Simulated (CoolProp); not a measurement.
CF3OCH3 (HFE-143m) along the isobar 5.28 MPa: fugacity coefficient from the reference equation and from simpler models built on Tc = 104.8 °C, pc = 3.645 MPa, ω = 0.289; each cubic takes its own stable root.

Values from CoolProp's reference Helmholtz-energy equation of state, Akasaka 2012.

```json
[
 {"T (°C)": "75.55", "phase": "liquid", "reference": "0.3179"},
 {"T (°C)": "81.45", "phase": "liquid", "reference": "0.3488"},
 {"T (°C)": "87.45", "phase": "liquid", "reference": "0.3811"},
 {"T (°C)": "93.35", "phase": "liquid", "reference": "0.4137"},
 {"T (°C)": "99.35", "phase": "liquid", "reference": "0.4473"},
 {"T (°C)": "105.25", "phase": "supercritical", "reference": "0.4806"},
 {"T (°C)": "111.15", "phase": "supercritical", "reference": "0.5136"},
 {"T (°C)": "117.15", "phase": "supercritical", "reference": "0.5461"},
 {"T (°C)": "123.05", "phase": "supercritical", "reference": "0.5759"},
 {"T (°C)": "129.05", "phase": "supercritical", "reference": "0.6027"},
 {"T (°C)": "134.95", "phase": "supercritical", "reference": "0.6257"},
 {"T (°C)": "140.95", "phase": "supercritical", "reference": "0.6466"},
 {"T (°C)": "146.85", "phase": "supercritical", "reference": "0.6653"}
]
```

Task: How far does each simpler model (van der Waals, Redlich-Kwong, Soave-Redlich-Kwong, Peng-Robinson) lie from the reference over these 13 states: mean and median of the absolute difference, and the worst?

Result: 
- van der Waals: mean 12.9 %, median 9.2 %, worst +36.6 % at 75.55 °C and 5.28 MPa
- Redlich-Kwong: mean 5.8 %, median 4.3 %, worst +16.1 % at 75.55 °C and 5.28 MPa
- Soave-Redlich-Kwong: mean 5.5 %, median 5.5 %, worst +7.4 % at 75.55 °C and 5.28 MPa
- Peng-Robinson: mean 1.2 %, median 1.0 %, worst +2.6 % at 75.55 °C and 5.28 MPa
